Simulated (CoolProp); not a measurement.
A single-stage vapour-compression cycle with the fluid: evaporating at 262.15 K (dew point), condensing at 296.15 K (bubble point), superheat 2 K, subcooling 5 K, compressor efficiency 0.6, no pressure losses. The same conditions are run with several fluids, on thermodynamics alone (safety and materials aside).

Values from CoolProp's reference Helmholtz-energy equation of state of each fluid (c-C4F8 (RC318): Platzer 1990; R227EA: Lemmon 2016; R404A: Lemmon 2003; cis-2-butene: Lemmon 2005; R123: Younglove 1994; CF3OCH3 (HFE-143m): Akasaka 2012). The equations of Platzer and Polt are older, rougher fits. Blends and air are pseudo-pure fits.

| fluid | cooling COP | pressure ratio | discharge temperature (K) | refrigerating effect (kJ/kg) | volumetric capacity (kJ/m³) |
|---|---|---|---|---|---|
| c-C4F8 (RC318) | 3.97 | 3.58 | 297.4 | 89.2 | 690 |
| R227EA | 3.98 | 3.37 | 301.3 | 98.4 | 1020 |
| R404A | 3.86 | 2.86 | 315.2 | 136 | 2850 |
| cis-2-butene | 4.27 | 3.60 | 326.9 | 368 | 538 |
| R123 | 4.27 | 4.40 | 321.5 | 158 | 215 |
| CF3OCH3 (HFE-143m) | 4.11 | 3.18 | 315.2 | 167 | 1390 |
